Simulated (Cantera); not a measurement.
## Reactions in the system Li-N-O

Standard-state values (1 bar) from the NASA 1993 polynomials, evaluated with Cantera. Values are per mole of reaction as written; species without (g) are pure solids or liquids, kept so even where they would boil at 1 bar.

3 Li2O + N2O(g) → 6 Li(g) + 2 NO2(g)

```csv
T (K),ΔH° (kJ),ΔS° (J/K),ΔG° (kJ),log10 K
2150,2398.1,746.2,793.7,-19.28
2250,2386.2,740.8,719.3,-16.70
2350,2374.3,735.6,645.5,-14.35
2450,2362.5,730.7,572.2,-12.20
2550,2350.8,726.1,499.3,-10.23
2650,2339.2,721.6,427.0,-8.42
2750,2327.7,717.3,355.0,-6.74
2850,2316.3,713.3,283.5,-5.20
```

2 NO(g) + 2 Li(g) → Li2O + N2O(g)

| T (K) | ΔH° (kJ) | ΔS° (J/K) | ΔG° (kJ) | log10 K |
|---|---|---|---|---|
| 2150 | -898.3 | -360.7 | -122.8 | 2.98 |
| 2250 | -893.7 | -358.6 | -86.8 | 2.02 |
| 2350 | -889.0 | -356.6 | -51.1 | 1.14 |
| 2450 | -884.4 | -354.6 | -15.5 | 0.33 |
| 2550 | -879.8 | -352.8 | 19.9 | -0.41 |
| 2650 | -875.2 | -351.0 | 55.0 | -1.09 |
| 2750 | -870.7 | -349.4 | 90.1 | -1.71 |
| 2850 | -866.1 | -347.7 | 124.9 | -2.29 |
